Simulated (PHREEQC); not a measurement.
**Spent oxide etchant (model solution)**

Solution (90 °C): 40 mmol/kgw HF, 1.3 mmol/kgw H2SiF6, 26 mmol/kgw HBF4 and 0.36 mmol/kgw HNO3. Closed to the air; pH follows from the charge balance.

The numbers come from PHREEQC with the ion-association model, phreeqc.dat.

### Question
Give the saturation index SI = log(IAP/K) of SiO2(a) (SiO2), Chalcedony (SiO2), Quartz (SiO2), before anything precipitates. Which could form?

### Answer
SiO2(a) -1.73; Chalcedony -1.07; Quartz -0.81. All of them are undersaturated. (pH 1.61.)

Constants without temperature data keep their 25 °C values here. SiF6-2 is the database's only silicon fluoride. Real BF4- forms and hydrolyses slowly; the run takes it at equilibrium.

A positive SI says that a solid can form, not how fast.
